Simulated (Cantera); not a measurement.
Standard-state values (1 bar) from the NASA 1993 polynomials, evaluated with Cantera. Values are per mole of reaction as written; species without (g) are pure solids or liquids, kept so even where they would boil at 1 bar. TiO: taken at fixed stoichiometry.

5 TiO + 6 Cl(g) = 2 TiCl₃ + Ti₃O₅, with ΔH° = -1917.1 kJ and ΔS° = -756.1 J/K at 300 K.

Task: How far is the shortcut ΔG° ≈ ΔH°(300 K) − T·ΔS°(300 K) from the full temperature-dependent value at 373, 423, 473, 523, 573, 623, 673 K?

Result: 
| T (K) | shortcut (kJ) | full (kJ) | difference (kJ) | difference in log10 K |
|---|---|---|---|---|
| 373 | -1635.1 | -1635.3 | 0.2 | -0.02 |
| 423 | -1597.3 | -1597.8 | 0.5 | -0.06 |
| 473 | -1559.5 | -1561.0 | 1.5 | -0.17 |
| 523 | -1521.7 | -1525.2 | 3.5 | -0.35 |
| 573 | -1483.9 | -1489.3 | 5.5 | -0.50 |
| 623 | -1446.1 | -1453.5 | 7.4 | -0.62 |
| 673 | -1408.3 | -1417.7 | 9.4 | -0.73 |
The shortcut ignores the heat-capacity change of the reaction.
